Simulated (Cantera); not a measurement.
Source: NASA polynomial tables (part measured, part estimated), evaluated in Cantera. Values are per mole of reaction as written; species without (g) are pure solids or liquids, kept so even where they would boil at 1 bar.

3 H2O(g) + 3 Hg + N2(g) = 3 HgO + 2 NH3(g), with ΔH° = 361.2 kJ and ΔS° = -389.9 J/K at 300 K.

How far is the shortcut ΔG° ≈ ΔH°(300 K) − T·ΔS°(300 K) from the full temperature-dependent value at 373, 448, 523, 598, 673, 748 K?


```tsv
T (K)	shortcut (kJ)	full (kJ)	difference (kJ)	difference in log10 K
373	506.6	506.7	0.0	0.01
448	535.9	535.9	-0.1	0.01
523	565.1	565.0	0.1	-0.01
598	594.4	593.8	0.6	-0.05
673	623.6	622.3	1.3	-0.10
748	652.8	650.5	2.4	-0.17
```
The shortcut ignores the heat-capacity change of the reaction.
